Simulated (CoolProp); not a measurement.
The fluid at 298.15 K and 0.0537 MPa is throttled through a valve to 0.0222 MPa with no heat exchange. The same conditions are run with several fluids, on thermodynamics alone (safety and materials aside).

Values from CoolProp's reference Helmholtz-energy equation of state of each fluid (c-C4F8 (RC318): Platzer 1990; 1-butene: Lemmon 2005; R21: Platzer 1990; R115: Lemmon 2016; R22: Kamei 1995). The equations of Platzer and Polt are older, rougher fits.

Task: Rank c-C4F8 (RC318), 1-butene, R21, R115, R22 by temperature change (K), highest first.

Result: R115 (-0.4), c-C4F8 (RC318) (-0.5), R22 (-0.7), 1-butene (-0.9), R21 (-1.3)

```json
[
 {"fluid": "c-C4F8 (RC318)", "final density (kg/m³)": "1.81"},
 {"fluid": "1-butene", "final density (kg/m³)": "0.507"},
 {"fluid": "R21", "final density (kg/m³)": "0.932"},
 {"fluid": "R115", "final density (kg/m³)": "1.39"},
 {"fluid": "R22", "final density (kg/m³)": "0.779"}
]
```
